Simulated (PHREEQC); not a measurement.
A solution holds 0.59 mol SrCl2, 0.055 mol Na2SO4 and 0.3 mol KCl per kg of water, at 25 °C. Closed to the air; pH follows from the charge balance.

Computed with PHREEQC (ion-association model, wateq4f.dat).

Problem. The ionic strength comes out as 2.09 mol/kgw. What activity coefficients do SO4-2, K+, NaSO4-, Cl-, KSO4- get?

Solution. SO4-2 0.11, K+ 0.57, NaSO4- 0.62, Cl- 0.57, KSO4- 0.62.

Precipitation was switched off in this run. Saturation is exceeded, for instance for Celestite; the values hold only as long as no solid forms. Ionic strength above about 0.7 mol/kgw puts this run outside the model's range. Species that the database lacks are ignored.
